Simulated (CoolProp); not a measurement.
R1234ze(E) at 293.15 K and 0.0493 MPa is throttled through a valve to 0.0145 MPa with no heat exchange. Each further row changes one setting.

Computed with CoolProp (reference Helmholtz-energy equation of state, Thol 2016).

```tsv
case	temperature change (K)	final density (kg/m³)
as stated	[?]	[?]
outlet pressure 0.00435 MPa	[?]	[?]
outlet pressure 0.0189 MPa	-0.6	0.890
```

Question: What belongs in the gaps?

Answer: 
- as stated, temperature change (K): -0.7
- as stated, final density (kg/m³): 0.683
- outlet pressure 0.00435 MPa, temperature change (K): -0.9
- outlet pressure 0.00435 MPa, final density (kg/m³): 0.204
